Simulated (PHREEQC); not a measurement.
0.14 g of hydrous ferric oxide (600 m²/g; 0.2 weak and 0.005 strong sites per Fe, Dzombak-Morel constants, diffuse double layer) in 1 kg of water with 0.001 mol/kgw of an inert sodium salt and 0.00024 mol NaF and 6.2e-05 mol CuSO4, at 25 °C; the pH is set by adding NaOH or the inert anion's acid. Oxygen is held at 0.21 atm. No CO2 enters from the air. Precipitation was switched off in this run.

Model: ion-association model, wateq4f.dat, run in PHREEQC.

| pH | F sorbed (%) | S sorbed (%) | Cu sorbed (%) | surface charge σ (C/m²) |
|---|---|---|---|---|
| 4 | 47.8 | 97.0 | 2.1 | 0.039 |
| 4.38 | 42.7 | ? | 7.1 | 0.031 |
| 4.75 | 36.8 | 89.8 | 15.8 | 0.025 |
| 5.12 | 30.8 | ? | 33.8 | 0.020 |
| 5.5 | 25.2 | 72.2 | 65.0 | ? |
| 5.88 | ? | 60.1 | 88.0 | 0.014 |
| 6.25 | 17.0 | 46.5 | 96.5 | 0.012 |
| 6.62 | 13.6 | 32.4 | ? | 0.010 |
| 7 | 10.0 | 18.8 | 99.3 | 0.008 |
| 7.38 | 6.3 | ? | 99.3 | 0.006 |
| 7.75 | ? | 2.4 | 99.3 | 0.004 |
| 8.12 | 1.7 | 0.5 | ? | 0.002 |
| 8.5 | 0.7 | 0.1 | 99.1 | 0.000 |
| 8.88 | 0.3 | 0.0 | 99.1 | -0.002 |
| 9.25 | 0.1 | 0.0 | 99.1 | -0.004 |
| 9.62 | 0.1 | 0.0 | 99.0 | -0.007 |
| 10 | 0.0 | 0.0 | 99.0 | -0.011 |

**Question.** What belongs in the gaps?

**Answer.** 
- 4.38, S sorbed (%): 94.4
- 5.12, S sorbed (%): 82.3
- 5.5, surface charge σ (C/m²): 0.017
- 5.88, F sorbed (%): 20.7
- 6.62, Cu sorbed (%): 98.8
- 7.38, S sorbed (%): 8.0
- 7.75, F sorbed (%): 3.5
- 8.12, Cu sorbed (%): 99.2

Species that the database lacks are ignored. The database's constant for dissolved Cu(OH)2 is higher than later reviews accept.
